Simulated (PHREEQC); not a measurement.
PHREEQC input (ion-association model, phreeqc.dat):

```
SOLUTION 1
  temp 25
  units mol/kgw
  pH 7 charge
  Cl 0.0021
  S(6) 0.091
  Cu(2) 0.014
  Mn(2) 0.077
END
```

Output:

```
Initial solution 1.

-----------------------------Solution composition------------------------------

	Elements           Molality       Moles

	Cl                2.100e-03   2.100e-03
	Cu(2)             1.400e-02   1.400e-02
	Mn(2)             7.700e-02   7.700e-02
	S(6)              9.100e-02   9.100e-02

----------------------------Description of solution----------------------------

                                       pH  =   3.172      Charge balance
                                       pe  =   4.000
    Specific Conductance (µS/cm,  25°C)  = 8545
                        Density (g/cm³)  =   1.01014
                               Volume (L)  =   1.00376
                        Activity of water  =   0.998
                 Ionic strength (mol/kgw)  =   2.004e-01
                       Mass of water (kg)  =   1.000e+00
                 Total alkalinity (eq/kg)  =  -2.100e-03
                       Temperature (°C)  =  25.00
                  Electrical balance (eq)  =  -2.774e-12
 Percent error, 100*(Cat-|An|)/(Cat+|An|)  =  -0.00
                               Iterations  =  11
                                  Total H  = 1.110145e+02
                                  Total O  = 5.587022e+01

----------------------------Distribution of species----------------------------

                                               Log       Log       Log    mole V
   Species          Molality    Activity  Molality  Activity     Gamma  cm³/mol

   H+              8.442e-04   6.733e-04    -3.074    -3.172    -0.098      0.00
   OH-             2.122e-11   1.500e-11   -10.673   -10.824    -0.151     -3.50
   H2O             5.551e+01   9.976e-01     1.744    -0.001     0.000     18.07
Cl            2.100e-03
   Cl-             1.978e-03   1.415e-03    -2.704    -2.849    -0.145     18.46
   MnCl+           1.094e-04   8.077e-05    -3.961    -4.093    -0.132     -2.88
   CuCl+           1.268e-05   9.110e-06    -4.897    -5.040    -0.144      1.14
   MnCl2           4.764e-08   4.989e-08    -7.322    -7.302     0.020     85.89
   CuCl2           6.610e-09   6.922e-09    -8.180    -8.160     0.020     31.02
   MnCl3-          2.632e-11   1.944e-11   -10.580   -10.711    -0.132     44.24
   CuCl3-          4.839e-14   3.475e-14   -13.315   -13.459    -0.144     (0)
   CuCl4-2         8.280e-19   2.465e-19   -18.082   -18.608    -0.526     (0)
Cu(2)         1.400e-02
   Cu+2            7.310e-03   2.392e-03    -2.136    -2.621    -0.485    -25.76
   CuSO4           6.677e-03   6.993e-03    -2.175    -2.155     0.020     13.09
   CuCl+           1.268e-05   9.110e-06    -4.897    -5.040    -0.144      1.14
   CuOH+           4.934e-08   3.544e-08    -7.307    -7.451    -0.144     (0)
   CuCl2           6.610e-09   6.922e-09    -8.180    -8.160     0.020     31.02
   Cu2(OH)2+2      1.771e-09   5.496e-10    -8.752    -9.260    -0.508     (0)
   Cu(OH)2         1.048e-10   1.097e-10    -9.980    -9.960     0.020     (0)
   CuCl3-          4.839e-14   3.475e-14   -13.315   -13.459    -0.144     (0)
   CuCl4-2         8.280e-19   2.465e-19   -18.082   -18.608    -0.526     (0)
   Cu(OH)3-        1.312e-20   9.793e-21   -19.882   -20.009    -0.127     (0)
   Cu(OH)4-2       9.329e-30   2.895e-30   -29.030   -29.538    -0.508     (0)
H(0)          6.129e-18
   H2              3.065e-18   3.209e-18   -17.514   -17.494     0.020     28.61
Mn(2)         7.700e-02
   Mn+2            4.282e-02   1.401e-02    -1.368    -1.853    -0.485    -17.54
   MnSO4           3.407e-02   3.568e-02    -1.468    -1.448     0.020     22.54
   MnCl+           1.094e-04   8.077e-05    -3.961    -4.093    -0.132     -2.88
   MnCl2           4.764e-08   4.989e-08    -7.322    -7.302     0.020     85.89
   MnOH+           7.224e-10   5.336e-10    -9.141    -9.273    -0.132     (0)
   MnCl3-          2.632e-11   1.944e-11   -10.580   -10.711    -0.132     44.24
   Mn(OH)3-        9.778e-28   7.222e-28   -27.010   -27.141    -0.132     (0)
O(0)          0.000e+00
   O2              0.000e+00   0.000e+00   -57.415   -57.395     0.020     30.40
S(6)          9.100e-02
   SO4-2           4.900e-02   1.432e-02    -1.310    -1.844    -0.534     16.08
   MnSO4           3.407e-02   3.568e-02    -1.468    -1.448     0.020     22.54
   CuSO4           6.677e-03   6.993e-03    -2.175    -2.155     0.020     13.09
   HSO4-           1.256e-03   9.373e-04    -2.901    -3.028    -0.127     40.65

------------------------------Saturation indices-------------------------------

  Phase               SI** log IAP   log K(298 K,   1 atm)

  H2(g)           -14.39    -17.49   -3.10  H2
  H2O(g)           -1.50     -0.00    1.50  H2O
  Hausmannite     -33.22     27.81   61.03  Mn3O4
  Manganite       -13.68     11.66   25.34  MnOOH
  O2(g)           -54.50    -57.39   -2.89  O2
  Pyrochroite     -10.71      4.49   15.20  Mn(OH)2
  Pyrolusite      -22.55     18.83   41.38  MnO2:H2O

**For a gas, SI = log10(fugacity). Fugacity = pressure * phi / 1 atm.
  For ideal gases, phi = 1.
```

No solid was allowed to form. Rows of some solids may be left out of the saturation table. The pe isn't typed and stays at its default of 4, so the indices of metals, sulfur and redox gases mean little.
